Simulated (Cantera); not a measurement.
Mixture: 1.88 % C2H4, 12.3 % O2, 85.9 % N2, equivalence ratio 0.46, at 713 Torr, adiabatic and at constant volume. Ignition delay is the time to a rise of 400 K.

Cantera simulation using GRI-Mech 3.0 (53 species, 325 reactions); the numbers are that mechanism's predictions, not measurements. GRI-Mech 3.0 was tuned for natural gas; its chemistry of ethylene as a main component is partial and can be far from experiment. Where the delays flatten at high temperature, the 400 K rule measures the pace of heat release, not the induction time.

Problem. Predict: delay at 1248 K; delay at 1348 K; delay at 1448 K; delay at 1548 K; apparent activation energy between 1498 and 1598 K.

Solution. 
```json
{
  "delay at 1248 K": "0.278 ms",
  "delay at 1348 K": "0.137 ms",
  "delay at 1448 K": "84.0 µs",
  "delay at 1548 K": "58.0 µs",
  "apparent activation energy between 1498 and 1598 K": "60 kJ/mol"
}
```
